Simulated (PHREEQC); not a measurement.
Make-up at 29 °C: 0.0036 mol/kgw Na2HAsO4, 0.0365 mol/kgw Na2CO3, 4.35e-05 mol/kgw NaBF4 and 0.0021 mol/kgw HNO3. Closed to the air; pH follows from the charge balance.

The numbers come from PHREEQC with the ion-association model, wateq4f.dat.

Precipitation was switched off in this run.

Problem. Predict the pH, ionic strength.

Solution. pH 10.69; ionic strength 0.0939 mol/kgw.

Problem. In which forms is As present?

Solution. HAsO4-2 71 %, AsO4-3 29 % of the As.

Real BF4- forms and hydrolyses slowly; the run takes it at equilibrium.
